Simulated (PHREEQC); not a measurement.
Solution A (0.0018 mol/kgw NaH2PO4, 0.0092 mol/kgw NH3 and 0.0003 mol/kgw KCl) is mixed with solution B (0.0013 mol HF and 0.05 mol (CH3)4NF per kg of water) at 25 °C; shares are by mass of water, 1 kg in all. Oxygen alone is held at its pressure in air (log pO2 = -0.68). The system is closed to CO2. Only these solids could form: Halite.

Model: ion-association model, wateq4f.dat, run in PHREEQC.

Q: Predict pH, HPO4-2 (mol/kgw), F- (mol/kgw), H2PO4- (mol/kgw) at share of solution B = 0, 0.2, 0.4.

A: 
| share of solution B | pH | HPO4-2 (mol/kgw) | F- (mol/kgw) | H2PO4- (mol/kgw) |
|---|---|---|---|---|
| 0 | 9.87 | 0.00178 | 0 | 3.06e-6 |
| 0.2 | 9.80 | 0.00143 | 0.0103 | 2.57e-6 |
| 0.4 | 9.68 | 0.00107 | 0.0205 | 2.35e-6 |

(CH3)4N+ isn't in the database: it is added as a free cation with an ion size of 4 Å. H3PO4, which wateq4f.dat lacks, is added to it with the constant of phreeqc.dat.
